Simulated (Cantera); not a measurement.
A freely propagating, adiabatic, planar premixed flame of C₂H₆ : O₂ : N₂ = 1 : 2.92 : 12.3 (molar parts), equivalence ratio 1.2, unburnt at 473 K and 0.970 bar; mixture-averaged transport, grid criteria slope 0.08 and curve 0.16, no radiation.

Cantera simulation using GRI-Mech 3.0 (53 species, 325 reactions); the numbers are that mechanism's predictions, not measurements. Burning velocities carry a grid error of a few per cent, more on coarse grids.

Problem. Predict: laminar burning velocity; thermal thickness; peak x(C₂H₄); peak x(CH₂CO); peak x(CH₃); peak x(O).

Solution. 
```
Quantity                      Value
------------------------  ---------
laminar burning velocity  73.7 cm/s
thermal thickness          0.368 mm
peak x(C₂H₄)                0.00660
peak x(CH₂CO)              0.000934
peak x(CH₃)                 0.00345
peak x(O)                   0.00203
```
